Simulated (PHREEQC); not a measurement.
**Acid mine or pickling water: speciation**

Synthetic water in mmol/kgw, 40 °C, pH 4, pe 10.2:

```csv
constituent,mmol/kgw
Na,81.6
K,0.00711
Ca,1.85
Mg,32.6
Cl,11.9
S(6),67.1
Sr,1.28
Al,0.0759
```

Valence states are taken as typed.

The numbers come from PHREEQC with the ion-association model, wateq4f.dat.

Q: Give the saturation index SI = log(IAP/K) of Mirabilite (Na2SO4:10H2O), Epsomite (MgSO4:7H2O), Gibbsite (Al(OH)3), before anything precipitates. Which could form?

A: Mirabilite -3.95; Epsomite -2.20; Gibbsite -1.44. All of them are undersaturated. (pH 4.00.)

At this temperature some constants are extrapolated from 25 °C, and those without enthalpy data are left unchanged.

A positive SI says that a solid can form, not how fast.
